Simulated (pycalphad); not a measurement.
Source of the numbers: pycalphad with the COST 507 light-alloy database (1999); pressure 1 atm. These are 1990s assessments: newer ones move some temperatures and phases. Phase fractions are per mole of atoms. Diffusion is slow at the low end, where real alloys seldom reach equilibrium.

Give the equilibrium state of Si-81.87Ti (wt.%) at 1775 K.

SI3TI5, fraction 0.551, with 75.0 Ti wt.%; LIQUID, fraction 0.449, with 89.6 Ti wt.%.

Give the equilibrium state of Si-81.87Ti (wt.%) at 575 K.


```
T = 575.00 K, P = 101325 Pa, N = 1 mol of atoms
G = -72318 J/mol, H = -47237 J/mol, S = 43.62 J/(mol K)  (SER reference)
chemical potentials (J/mol): Si -201817, Ti -23444
phase             fraction      x(Si)      x(Ti)
SITI3               0.8078     0.2500     0.7500
SI3TI5              0.1922     0.3749     0.6251
```

Database names, with the compositions (at.%) that they take in these runs: SI3TI5: Ti 63 Si 36; SITI3: Ti 75 Si 25.
